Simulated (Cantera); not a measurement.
## Stirred combustor or abatement burner

A perfectly stirred reactor is fed with 6.18 % CO, 1.05 % H₂, 5.19 % CH₄, 18.4 % O₂, 69.2 % N₂, at 7500 Torr; it is adiabatic with a 300 K inlet, and is followed from long to short residence time, starting on the burning branch (τ in s: 0.025, 0.013, 0.0073, 0.004, 0.0022, 0.0012, 0.00064, 0.00035, 0.00019, 0.0001, 5.7e-05, 3.1e-05).

Detailed kinetics in Cantera: GRI-Mech 3.0 (53 species, 325 reactions).

```
τ (s)    T (K)      x CO      x H₂     x CH₄     x CH₃   x CH₂O   x H₂O₂
-------  -----  --------  --------  --------  --------  -------  -------
0.025     2029  0.000556   9.27e-5   4.00e-6   1.25e-6  5.48e-7  1.89e-7
0.013     2027  0.000757  0.000116   6.98e-6   2.19e-6  9.73e-7  2.08e-7
0.0073    2024   0.00104  0.000148   1.11e-5   3.47e-6  1.57e-6  2.36e-7
0.0040    2020   0.00150  0.000201   1.74e-5   5.43e-6  2.52e-6  2.79e-7
0.0022    2013   0.00218  0.000278   2.69e-5   8.24e-6  3.97e-6  3.40e-7
0.0012    2003   0.00321  0.000393   4.13e-5   1.23e-5  6.19e-6  4.24e-7
0.00064   1989   0.00480  0.000565   6.45e-5   1.84e-5  9.76e-6  5.41e-7
0.00035   1968   0.00705  0.000795  0.000100   2.70e-5  1.51e-5  6.89e-7
0.00019   1938    0.0104   0.00111  0.000162   4.02e-5  2.39e-5  8.88e-7
0.00010   1890    0.0160   0.00156  0.000288   6.31e-5  4.05e-5  1.18e-6
5.7e-5    1815    0.0250   0.00213  0.000581  0.000105  7.40e-5  1.61e-6
3.1e-5     300    0.0618    0.0105    0.0519    <1e-12   <1e-12   <1e-12
```
x: mole fraction; the columns are a selection and need not sum to one.
